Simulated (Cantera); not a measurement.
What does this Cantera script print?

```python
import numpy as np
import cantera as ct

gas_names = """
    NO2 NO ZrO2 O2
""".split()
cond_names = """
    Zr(a) Zr(b) Zr(L) ZrN(s) ZrN(L)
""".split()


# ... load() reads the species with a 1 bar reference pressure and builds the phases ...
species = {s.name: s for s in load("nasa_gas.yaml", gas_names) + load("nasa_condensed.yaml", cond_names)}
# Each term lists the table entries of one substance; the one whose range holds T is used.
reactions = {
    '2 NO2(g) + Zr = 2 NO(g) + ZrO2(g)':
        [(-2, ['NO2']), (-1, ['Zr(a)', 'Zr(b)', 'Zr(L)']), (2, ['NO']), (1, ['ZrO2'])],
    '2 Zr + 2 NO(g) = 2 ZrN + O2(g)':
        [(-2, ['Zr(a)', 'Zr(b)', 'Zr(L)']), (-2, ['NO']), (2, ['ZrN(s)', 'ZrN(L)']), (1, ['O2'])],
}


def pick(names, T):
    return next(species[n] for n in names if species[n].thermo.min_temp <= T <= species[n].thermo.max_temp)


results = []
for label, terms in reactions.items():
    print(label)
    print("     T/K   dH/kJ  dS/(J/K)   dG/kJ   log10 K")
    for T in [525, 625, 725, 825, 925, 1025, 1125, 1225]:
        used = [(nu, pick(names, T)) for nu, names in terms]
        dH = sum(nu * s.thermo.h(T) for nu, s in used) / 1e6
        dS = sum(nu * s.thermo.s(T) for nu, s in used) / 1e3
        dG = dH - T * dS / 1e3
        logK = -dG * 1e6 / (ct.gas_constant * T * np.log(10))
        results.append((label, T, dH, dS, dG, logK, [s.name for _, s in used]))
        print(f"{T:8g} {dH:8.1f} {dS:8.1f} {dG:8.1f} {logK:8.2f}")
```

Output:

```
2 NO2(g) + Zr = 2 NO(g) + ZrO2(g)
     T/K   dH/kJ  dS/(J/K)   dG/kJ   log10 K
     525   -171.6    177.4   -264.7    26.34
     625   -171.9    176.8   -282.4    23.60
     725   -172.5    175.9   -300.1    21.62
     825   -173.4    174.8   -317.6    20.11
     925   -174.4    173.6   -335.0    18.92
    1025   -175.6    172.4   -352.3    17.96
    1125   -177.1    171.1   -369.5    17.16
    1225   -182.2    166.6   -386.2    16.47
2 Zr + 2 NO(g) = 2 ZrN + O2(g)
     T/K   dH/kJ  dS/(J/K)   dG/kJ   log10 K
     525   -911.4   -212.5   -799.8    79.58
     625   -910.2   -210.3   -778.7    65.08
     725   -908.8   -208.3   -757.8    54.60
     825   -907.6   -206.7   -737.0    46.66
     925   -906.5   -205.5   -716.4    40.46
    1025   -905.5   -204.4   -695.9    35.46
    1125   -904.5   -203.5   -675.5    31.36
    1225   -910.9   -209.2   -654.6    27.91
```

Cantera with NASA thermochemical tables; ideal gases at 1 bar, condensed phases pure. ZrN: taken at fixed stoichiometry. Condensed species are held in their standard states even where they would react or evaporate.
